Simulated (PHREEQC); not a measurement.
A made-up water analysis in mmol/kgw, 64 °C, pH 2.07, pe 8.8:

```csv
constituent,mmol/kgw
Na,28.3
K,0.671
Ca,13.2
Mg,4.74
Cl,23.4
S(6),31.3
Cd,0.358
Mn(2),0.106
Zn,1.32
Fe(3),0.14
Ba,0.02
Cu(2),0.437
```

Valence states are taken as typed.

Equilibrium calculation in PHREEQC: ion-association model, phreeqc.dat.

Q: The ionic strength comes out as 0.0872 mol/kgw. What activity coefficients do H+, ZnCl+, Na+, FeHSO4+2, Zn(SO4)2-2 get?

A: H+ 0.82, ZnCl+ 0.77, Na+ 0.78, FeHSO4+2 0.36, Zn(SO4)2-2 0.36.

Precipitation was switched off in this run. The solution is supersaturated, for example in Barite, Hematite (slow to form), so a real one may precipitate; this is no full list. Species that the database lacks are ignored. At this temperature some constants are extrapolated from 25 °C, and those without enthalpy data are left unchanged.
